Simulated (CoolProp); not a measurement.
A single-stage vapour-compression cycle with R1234ze(Z): evaporating at 295.15 K (dew point), condensing at 358.15 K (bubble point), superheat 5 K, subcooling 0 K, compressor efficiency 0.9, no pressure losses. Each further row changes one setting.

Model: reference Helmholtz-energy equation of state, Akasaka 2019, in CoolProp.

```
case                              cooling COP  pressure ratio  discharge temperature (K)  refrigerating effect (kJ/kg)  volumetric capacity (kJ/m³)
--------------------------------  -----------  --------------  -------------------------  ----------------------------  ---------------------------
as stated                                3.01            6.05                      364.5                           126                          982
evaporating temperature 300.15 K         3.41            5.08                      364.0                           129                         1190
condensing temperature 353.15 K          3.40            5.38                      359.7                           133                         1040
subcooling 5 K                           3.18            6.05                      364.5                           133                         1040
superheat 15 K                           3.08            6.05                      373.9                           135                         1010
compressor efficiency 0.8                2.67            6.05                      369.0                           126                          982
```
